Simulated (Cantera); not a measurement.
Charge: 1 mol CHF₃, 0.021 mol F₂, 9.1 mol H₂, equilibrated at 2125 K and 7.05 Torr.

Equilibrium computed with Cantera from the NASA thermochemical tables; the gas is ideal and each condensed phase is pure. Equilibrium is a limit: real reactors are often held back by kinetics, nucleation or transport.

| species | before | after |
|---|---|---|
| H₂ | 0.698 | 0.679 |
| HF | 0.269 | 0.284 |
| CH₄ | 1.43e-6 | 0.0369 |
| H | 0.0313 | <1e-9 |
| C₂H₂ (acetylene) | 0.00117 | <1e-9 |
| C(graphite), mol | 0.973 | 0.604 |
Gas species are given as mole fractions.

Problem. Which change was made?
(A) temperature from 2125 K to 875 K
(B) temperature from 2125 K to 1598 K
(C) temperature from 2125 K to 700 K
(D) temperature from 2125 K to 1098 K

Solution. C, temperature from 2125 K to 700 K
